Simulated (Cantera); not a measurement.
Feed: 1 mol acetone, 0.013 mol NH₃, 2.4 mol N₂, at 2075 °C and 3500 Pa.

Equilibrium computed with Cantera from the NASA thermochemical tables; the gas is ideal and each condensed phase is pure. Candidate condensed phases: C, C₆H₆, C₇H₈, C₈H₁₈, H₂O; 136 gas species. The feed counts by its element totals alone. Kinetics and transport are ignored.

Base state: H₂ 0.426, N₂ 0.356, CO 0.152, H 0.0431, HCN 0.0184, C₂H₂ (acetylene) 0.00233, HNC 0.00179, CN 8.56e-5 (mole fractions); condensed: C(graphite).

Q: What changes in the equilibrium state with this change: temperature from 2075 °C to 525 °C?

A: 
```tsv
species	before	after
H₂	0.426	0.450
N₂	0.356	0.400
CO	0.152	0.0831
H	0.0431	<1e-9
CO₂	5.13e-9	0.0254
HCN	0.0184	3.78e-8
H₂O	8.25e-8	0.0322
C₂H₂ (acetylene)	0.00233	<1e-9
HNC	0.00179	<1e-9
CN	8.56e-5	<1e-9
C(graphite), mol	1.84	2.29
```
